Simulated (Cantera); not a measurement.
Source: NASA polynomial tables (part measured, part estimated), evaluated in Cantera. Values are per mole of reaction as written; species without (g) are pure solids or liquids, kept so even where they would boil at 1 bar.

**Question.** Between 300 and 1798 K, where is each reaction favourable under standard conditions?
- 2 CrO₃(g) + NO₂(g) → Cr₂N + 4 O₂(g)
- NO₂(g) + 6 CrN → 3 Cr₂N + 2 N₂O(g)

**Answer.** 
- 2 CrO₃(g) + NO₂(g) → Cr₂N + 4 O₂(g): ΔG° is 392 kJ at 300 K and 184 kJ at 1798 K; it stays positive (K < 1). ΔH° is 463 kJ and ΔS° 155 J/K at 1798 K.
- NO₂(g) + 6 CrN → 3 Cr₂N + 2 N₂O(g): ΔG° is 405 kJ at 300 K and 175 kJ at 1798 K; it stays positive (K < 1). ΔH° is 472 kJ and ΔS° 165 J/K at 1798 K.
